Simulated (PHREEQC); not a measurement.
Dissolve 0.0032 mol/kgw HCl, 0.00042 mol/kgw Li2SO4 and 0.081 mol/kgw Na2SO4 at 25 °C. Closed to the air; pH follows from the charge balance.

Equilibrium calculation in PHREEQC: ion-association model, wateq4f.dat.

Task: Give the saturation index SI = log(IAP/K) of Halite (NaCl), Mirabilite (Na2SO4:10H2O), before anything precipitates. Which could form?

Result: Halite -5.19; Mirabilite -2.55. All of them are undersaturated. (pH 3.07.)
